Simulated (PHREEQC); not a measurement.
Part of a PHREEQC output (ion-association model, phreeqc.dat) (species under 1e-09 mol/kgw left out):

```
Initial solution 1.

-----------------------------Solution composition------------------------------

	Elements           Molality       Moles

	K                 3.758e-03   3.758e-03
	Na                7.300e-01   7.300e-01
	P                 1.200e-03   1.200e-03
	Si                7.900e-05   7.900e-05

----------------------------Description of solution----------------------------

                                       pH  =  13.649      Charge balance
                                       pe  =   4.000
    Specific Conductance (µS/cm,  25°C)  = 121314
                        Density (g/cm³)  =   1.02864
                               Volume (L)  =   1.00080
                        Activity of water  =   0.975
                 Ionic strength (mol/kgw)  =   7.374e-01
                       Mass of water (kg)  =   1.000e+00
                 Total alkalinity (eq/kg)  =   7.326e-01
                       Temperature (°C)  =  25.00
                  Electrical balance (eq)  =   9.454e-16
 Percent error, 100*(Cat-|An|)/(Cat+|An|)  =   0.00
                               Iterations  =  13
                                  Total H  = 1.117426e+02
                                  Total O  = 5.624135e+01

----------------------------Distribution of species----------------------------

                                               Log       Log       Log    mole V
   Species          Molality    Activity  Molality  Activity     Gamma  cm³/mol

   OH-             7.300e-01   4.395e-01    -0.137    -0.357    -0.220     -2.53
   H2O             5.551e+01   9.751e-01     1.744    -0.011     0.000     18.07
K             3.758e-03
   K+              3.758e-03   2.321e-03    -2.425    -2.634    -0.209      9.70
   KHPO4-          5.644e-09   3.785e-09    -8.248    -8.422    -0.174     39.73
Na            7.300e-01
   Na+             7.300e-01   5.250e-01    -0.137    -0.280    -0.143     -0.46
   NaHPO4-         1.277e-06   8.562e-07    -5.894    -6.067    -0.174     85.88
P             1.200e-03
   PO4-3           1.194e-03   1.679e-05    -2.923    -4.775    -1.852    -16.95
   HPO4-2          4.459e-06   8.364e-07    -5.351    -6.078    -0.727      9.83
   NaHPO4-         1.277e-06   8.562e-07    -5.894    -6.067    -0.174     85.88
   KHPO4-          5.644e-09   3.785e-09    -8.248    -8.422    -0.174     39.73
Si            7.900e-05
   H2SiO4-2        7.135e-05   1.442e-05    -4.147    -4.841    -0.694     (0)
   H3SiO4-         7.649e-06   4.762e-06    -5.116    -5.322    -0.206     28.75

------------------------------Saturation indices-------------------------------

  Phase               SI** log IAP   log K(298 K,   1 atm)

  Chalcedony       -5.57     -9.12   -3.55  SiO2
  H2(g)           -35.35    -38.45   -3.10  H2
  H2O(g)           -1.51     -0.01    1.50  H2O
  O2(g)           -12.61    -15.51   -2.89  O2
  Quartz           -5.14     -9.12   -3.98  SiO2
  SiO2(a)          -6.41     -9.12   -2.71  SiO2

**For a gas, SI = log10(fugacity). Fugacity = pressure * phi / 1 atm.
  For ideal gases, phi = 1.
```

Q: What share of the Si does its main species hold, and what mean charge does dissolved Si carry?

A: H2SiO4-2 holds 90 % of the Si; over all its species the charge per Si is -1.90.

This is a speciation only: nothing precipitates in the calculation. Caution: at this ionic strength the ion-association model is outside its range; a Pitzer model would be the better tool where its parameters exist. Rows of some solids may be left out of the saturation table. The pe isn't typed and stays at its default of 4, so the indices of metals, sulfur and redox gases mean little.
